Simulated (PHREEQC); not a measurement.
PHREEQC input (ion-association model, phreeqc.dat):

```
SOLUTION 1
  temp 25
  units mmol/kgw
  pH 3.28
  pe 9.7
  Na 2.7
  K 0.425
  Ca 0.546
  Mg 2.69
  Cl 1.69 charge
  S(6) 4.61
  O(0) 0.202
  Zn 0.00989
  B 0.0124
  Fe(3) 0.0239
END
```

Output (species under 1e-10 mol/kgw left out):

```
Initial solution 1.

-----------------------------Solution composition------------------------------

	Elements           Molality       Moles

	B                 1.240e-05   1.240e-05
	Ca                5.460e-04   5.460e-04
	Cl                1.168e-03   1.168e-03  Charge balance
	Fe(3)             2.390e-05   2.390e-05
	K                 4.250e-04   4.250e-04
	Mg                2.690e-03   2.690e-03
	Na                2.700e-03   2.700e-03
	O(0)              2.020e-04   2.020e-04
	S(6)              4.610e-03   4.610e-03
	Zn                9.890e-06   9.890e-06

----------------------------Description of solution----------------------------

                                       pH  =   3.280
                                       pe  =   9.700
    Specific Conductance (µS/cm,  25°C)  = 1147
                        Density (g/cm³)  =   0.99766
                               Volume (L)  =   1.00300
                        Activity of water  =   1.000
                 Ionic strength (mol/kgw)  =   1.474e-02
                       Mass of water (kg)  =   1.000e+00
                 Total alkalinity (eq/kg)  =  -7.468e-04
                       Temperature (°C)  =  25.00
                  Electrical balance (eq)  =  -2.026e-15
 Percent error, 100*(Cat-|An|)/(Cat+|An|)  =  -0.00
                               Iterations  =   9
                                  Total H  = 1.110132e+02
                                  Total O  = 5.552491e+01

---------------------------------Redox couples---------------------------------

	Redox couple             pe  Eh (volts)

	O(-2)/O(0)          17.2415      1.0199

----------------------------Distribution of species----------------------------

                                               Log       Log       Log    mole V
   Species          Molality    Activity  Molality  Activity     Gamma  cm³/mol

   H+              5.829e-04   5.248e-04    -3.234    -3.280    -0.046      0.00
   H2O             5.551e+01   9.998e-01     1.744    -0.000     0.000     18.07
B             1.240e-05
   H3BO3           1.240e-05   1.244e-05    -4.907    -4.905     0.001     39.23
Ca            5.460e-04
   Ca+2            4.362e-04   2.727e-04    -3.360    -3.564    -0.204    -17.87
   CaSO4           1.093e-04   1.097e-04    -3.961    -3.960     0.001      7.50
   CaHSO4+         4.276e-07   3.785e-07    -6.369    -6.422    -0.053     (0)
Cl            1.168e-03
   Cl-             1.167e-03   1.031e-03    -2.933    -2.987    -0.054     18.16
   FeCl+2          1.978e-08   1.229e-08    -7.704    -7.910    -0.207     (0)
   ZnCl+           1.440e-08   1.273e-08    -7.842    -7.895    -0.053    -13.88
Fe(3)         2.390e-05
   FeSO4+          1.103e-05   9.794e-06    -4.957    -5.009    -0.052     (0)
   FeOH+2          7.811e-06   4.855e-06    -5.107    -5.314    -0.207     (0)
   Fe(OH)2+        3.444e-06   3.063e-06    -5.463    -5.514    -0.051     (0)
   Fe+3            1.015e-06   3.947e-07    -5.994    -6.404    -0.410     (0)
   Fe(SO4)2-       5.477e-07   4.848e-07    -6.261    -6.314    -0.053     (0)
   FeHSO4+2        2.242e-08   1.376e-08    -7.649    -7.861    -0.212     (0)
   FeCl+2          1.978e-08   1.229e-08    -7.704    -7.910    -0.207     (0)
   Fe2(OH)2+4      4.466e-09   6.344e-10    -8.350    -9.198    -0.848     (0)
   Fe(OH)3         7.491e-10   7.517e-10    -9.125    -9.124     0.001     (0)
K             4.250e-04
   K+              4.184e-04   3.694e-04    -3.378    -3.433    -0.054      9.09
   KSO4-           6.604e-06   5.873e-06    -5.180    -5.231    -0.051     34.19
Mg            2.690e-03
   Mg+2            2.017e-03   1.272e-03    -2.695    -2.895    -0.200    -21.55
   MgSO4           6.726e-04   6.749e-04    -3.172    -3.171     0.001      5.84
Na            2.700e-03
   Na+             2.670e-03   2.368e-03    -2.574    -2.626    -0.052     -1.35
   NaSO4-          3.020e-05   2.686e-05    -4.520    -4.571    -0.051     14.52
O(0)          2.020e-04
   O2              1.010e-04   1.013e-04    -3.996    -3.994     0.001     30.40
S(6)          4.610e-03
   SO4-2           3.646e-03   2.263e-03    -2.438    -2.645    -0.207     14.85
   MgSO4           6.726e-04   6.749e-04    -3.172    -3.171     0.001      5.84
   HSO4-           1.304e-04   1.155e-04    -3.885    -3.938    -0.053     40.36
   CaSO4           1.093e-04   1.097e-04    -3.961    -3.960     0.001      7.50
   NaSO4-          3.020e-05   2.686e-05    -4.520    -4.571    -0.051     14.52
   FeSO4+          1.103e-05   9.794e-06    -4.957    -5.009    -0.052     (0)
   KSO4-           6.604e-06   5.873e-06    -5.180    -5.231    -0.051     34.19
   ZnSO4           2.424e-06   2.433e-06    -5.615    -5.614     0.001     21.71
   Fe(SO4)2-       5.477e-07   4.848e-07    -6.261    -6.314    -0.053     (0)
   CaHSO4+         4.276e-07   3.785e-07    -6.369    -6.422    -0.053     (0)
   Zn(SO4)2-2      7.288e-08   4.474e-08    -7.137    -7.349    -0.212    -12.69
   FeHSO4+2        2.242e-08   1.376e-08    -7.649    -7.861    -0.212     (0)
Zn            9.890e-06
   Zn+2            7.378e-06   4.586e-06    -5.132    -5.339    -0.207    -25.09
   ZnSO4           2.424e-06   2.433e-06    -5.615    -5.614     0.001     21.71
   Zn(SO4)2-2      7.288e-08   4.474e-08    -7.137    -7.349    -0.212    -12.69
   ZnCl+           1.440e-08   1.273e-08    -7.842    -7.895    -0.053    -13.88

------------------------------Saturation indices-------------------------------

  Phase               SI** log IAP   log K(298 K,   1 atm)

  Fe(OH)3(a)       -1.45      3.44    4.89  Fe(OH)3
  Goethite          4.44      3.44   -1.00  FeOOH
  Gypsum           -1.63     -6.21   -4.58  CaSO4:2H2O
  H2(g)           -26.01    -29.11   -3.10  H2
  H2O(g)           -1.50     -0.00    1.50  H2O
  Halite           -7.18     -5.61    1.57  NaCl
  Hematite         10.88      6.87   -4.01  Fe2O3
  Jarosite-K        0.96     -8.25   -9.21  KFe3(SO4)2(OH)6
  O2(g)            -1.10     -3.99   -2.89  O2
  Sylvite          -7.32     -6.42    0.90  KCl
  Zn(OH)2(e)      -10.28      1.22   11.50  Zn(OH)2

**For a gas, SI = log10(fugacity). Fugacity = pressure * phi / 1 atm.
  For ideal gases, phi = 1.
```

Precipitation was switched off in this run. Saturation is exceeded, for instance for Jarosite-K, Hematite (slow to form); the values hold only as long as no solid forms. Complexes and solids missing from the database can't appear. Rows of some solids may be left out of the saturation table.
